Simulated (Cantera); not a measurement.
Cantera with NASA thermochemical tables; ideal gases at 1 bar, condensed phases pure. Values are per mole of reaction as written; species without (g) are pure solids or liquids, kept so even where they would boil at 1 bar. ZrN: taken at fixed stoichiometry.

### Question
Between 300 and 1000 K, where is each reaction favourable under standard conditions?
- NO2(g) + 2 Zr = ZrN + ZrO2

### Answer
- NO2(g) + 2 Zr = ZrN + ZrO2: ΔG° is -1428 kJ at 300 K and -1276 kJ at 1000 K; it stays negative (K > 1). ΔH° is -1486 kJ and ΔS° -209 J/K at 1000 K.
